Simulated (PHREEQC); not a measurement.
Part of a PHREEQC output (ion-association model, wateq4f.dat) (species under 1e-09 mol/kgw left out):

```
Initial solution 1.

-----------------------------Solution composition------------------------------

	Elements           Molality       Moles

	Cl                2.000e-03   2.000e-03
	Fe(2)             3.900e-03   3.900e-03
	S(6)              3.900e-03   3.900e-03
	Zn                1.000e-03   1.000e-03

----------------------------Description of solution----------------------------

                                       pH  =   5.990      Charge balance
                                       pe  =   4.000
                        Activity of water  =   1.000
                 Ionic strength (mol/kgw)  =   1.504e-02
                       Mass of water (kg)  =   1.000e+00
                 Total alkalinity (eq/kg)  =   2.143e-17
                       Temperature (°C)  =  25.00
                  Electrical balance (eq)  =   3.571e-16
 Percent error, 100*(Cat-|An|)/(Cat+|An|)  =   0.00
                               Iterations  =   5
                                  Total H  = 1.110124e+02
                                  Total O  = 5.552182e+01

----------------------------Distribution of species----------------------------

                                               Log       Log       Log    mole V
   Species          Molality    Activity  Molality  Activity     Gamma  cm³/mol

   H+              1.137e-06   1.023e-06    -5.944    -5.990    -0.046      0.00
   OH-             1.110e-08   9.786e-09    -7.955    -8.009    -0.055     (0)
   H2O             5.551e+01   9.998e-01     1.744    -0.000     0.000     18.07
Cl            2.000e-03
   Cl-             1.992e-03   1.757e-03    -2.701    -2.755    -0.055     (0)
   FeCl+           5.544e-06   4.918e-06    -5.256    -5.308    -0.052     (0)
   ZnCl+           2.621e-06   2.315e-06    -5.582    -5.635    -0.054     (0)
   ZnOHCl          2.775e-08   2.784e-08    -7.557    -7.555     0.002     (0)
   ZnCl2           4.244e-09   4.258e-09    -8.372    -8.371     0.002     (0)
Fe(2)         3.900e-03
   Fe+2            3.225e-03   2.028e-03    -2.491    -2.693    -0.201     (0)
   FeSO4           6.684e-04   6.708e-04    -3.175    -3.173     0.002     (0)
   FeCl+           5.544e-06   4.918e-06    -5.256    -5.308    -0.052     (0)
   FeOH+           7.068e-07   6.269e-07    -6.151    -6.203    -0.052     (0)
   FeHSO4+         5.100e-09   4.510e-09    -8.292    -8.346    -0.053     (0)
S(6)          3.900e-03
   SO4-2           3.008e-03   1.860e-03    -2.522    -2.731    -0.209     (0)
   FeSO4           6.684e-04   6.708e-04    -3.175    -3.173     0.002     (0)
   ZnSO4           2.127e-04   2.135e-04    -3.672    -3.671     0.002     (0)
   Zn(SO4)2-2      5.278e-06   3.227e-06    -5.278    -5.491    -0.214     (0)
   HSO4-           2.089e-07   1.849e-07    -6.680    -6.733    -0.053     (0)
   FeHSO4+         5.100e-09   4.510e-09    -8.292    -8.346    -0.053     (0)
Zn            1.000e-03
   Zn+2            7.787e-04   4.897e-04    -3.109    -3.310    -0.201     (0)
   ZnSO4           2.127e-04   2.135e-04    -3.672    -3.671     0.002     (0)
   Zn(SO4)2-2      5.278e-06   3.227e-06    -5.278    -5.491    -0.214     (0)
   ZnCl+           2.621e-06   2.315e-06    -5.582    -5.635    -0.054     (0)
   ZnOH+           5.935e-07   5.248e-07    -6.227    -6.280    -0.053     (0)
   ZnOHCl          2.775e-08   2.784e-08    -7.557    -7.555     0.002     (0)
   Zn(OH)2         5.870e-09   5.890e-09    -8.231    -8.230     0.002     (0)
   ZnCl2           4.244e-09   4.258e-09    -8.372    -8.371     0.002     (0)

------------------------------Saturation indices-------------------------------

  Phase               SI** log IAP   log K(298 K,   1 atm)

  Bianchite        -4.28     -6.04   -1.76  ZnSO4:6H2O
  Goslarite        -4.08     -6.04   -1.96  ZnSO4:7H2O
  H2(g)           -19.98    -23.13   -3.15  H2
  H2O(g)           -1.51     -0.00    1.51  H2O
  Melanterite      -3.21     -5.42   -2.21  FeSO4:7H2O
  O2(g)           -43.23    -46.12   -2.89  O2
  Zincite(c)       -2.47      8.67   11.14  ZnO
  Zincosite        -9.05     -6.04    3.01  ZnSO4
  Zn(OH)2-a        -3.78      8.67   12.45  Zn(OH)2
  Zn(OH)2-b        -3.08      8.67   11.75  Zn(OH)2
  Zn(OH)2-c        -3.53      8.67   12.20  Zn(OH)2
  Zn(OH)2-e        -2.83      8.67   11.50  Zn(OH)2
  Zn(OH)2-g        -3.04      8.67   11.71  Zn(OH)2
  Zn2(OH)2SO4      -4.87      2.63    7.50  Zn2(OH)2SO4
  Zn2(OH)3Cl       -6.61      8.59   15.20  Zn2(OH)3Cl
  Zn3O(SO4)2      -22.43     -3.41   19.02  ZnO:2ZnSO4
  Zn4(OH)6SO4      -8.43     19.97   28.40  Zn4(OH)6SO4
  Zn5(OH)8Cl2     -12.64     25.86   38.50  Zn5(OH)8Cl2
  ZnCl2           -15.85     -8.82    7.03  ZnCl2
  ZnMetal         -37.07    -11.31   25.76  Zn
  ZnO(a)           -2.64      8.67   11.31  ZnO
  ZnSO4:H2O        -5.47     -6.04   -0.57  ZnSO4:H2O

**For a gas, SI = log10(fugacity). Fugacity = pressure * phi / 1 atm.
  For ideal gases, phi = 1.
```

Question: What share of the S does its main species hold, and what mean charge does dissolved S carry?

Answer: SO4-2 holds 77 % of the S; over all its species the charge per S is -1.55.

This is a speciation only: nothing precipitates in the calculation. Complexes and solids missing from the database can't appear. Rows of some solids may be left out of the saturation table. The pe isn't typed and stays at its default of 4, so the indices of metals, sulfur and redox gases mean little.
